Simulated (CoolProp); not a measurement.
Model: reference Helmholtz-energy equation of state, Akasaka 2012, in CoolProp.

For CF3OCH3 (HFE-143m), give the phase and the cp (kJ/(kg K)), cv (kJ/(kg K)), isothermal compressibility (1/MPa) at 315.4 K and 0.735 MPa; 410.5 K and 0.735 MPa.


- 315.4 K and 0.735 MPa: gas; cp 1.13, cv 0.936, isothermal compressibility 1.67
- 410.5 K and 0.735 MPa: gas; cp 1.15, cv 1.04, isothermal compressibility 1.45
